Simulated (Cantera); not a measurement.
An isothermal, constant-pressure homogeneous reactor starts with C2H6 : O2 : N2 = 0.018 : 0.0022 : 1 (molar parts), equivalence ratio 29, at 1025 K and 1.20 bar.

Detailed kinetics in Cantera: GRI-Mech 3.0 (53 species, 325 reactions). GRI-Mech 3.0 stops at C3 and has no aromatics, soot or wall deposition, so with more carbon than oxygen in the feed, carbon stays in small species such as C2H2 where larger ones or solid carbon would form.

Q: Predict: x(C2H6) at 70.0 s; x(CH4) at 70.0 s; x(C2H2) at 70.0 s; x(CH2CO) at 70.0 s.

A: 
```
Item                                                  Result
------------------  ----------------------------------------
x(C2H6) at 70.0 s   0.000429 (gas-phase equilibrium 1.54e-5)
x(CH4) at 70.0 s      0.00230 (gas-phase equilibrium 0.0199)
x(C2H2) at 70.0 s   0.00216 (gas-phase equilibrium 0.000643)
x(CH2CO) at 70.0 s   6.64e-9 (gas-phase equilibrium 1.10e-9)
```
